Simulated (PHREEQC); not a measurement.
Make-up at 75 °C: 2.1 mol/kgw MgCl2 and 0.41 mol/kgw Na2SO4. It is in equilibrium with CO2 at log p = -1 (atm). Otherwise closed; pH follows from the charge balance.

Computed with PHREEQC (Pitzer model, pitzer.dat).

### Question
Give the saturation index SI = log(IAP/K) of Halite (NaCl), Bischofite (MgCl2:6H2O), Mirabilite (Na2SO4:10H2O), Magnesite (MgCO3), Epsomite (MgSO4:7H2O), before anything precipitates. Which could form?

### Answer
Halite -1.05; Bischofite -3.19; Mirabilite -3.49; Magnesite -2.51; Epsomite -1.36. All of them are undersaturated. (pH 4.25.)

In brines, pH and single-ion activities rest on the MacInnes convention. Away from 25 °C the constants follow the database's enthalpies or fits; those with neither stay at their 25 °C values.

A positive SI says that a solid can form, not how fast.
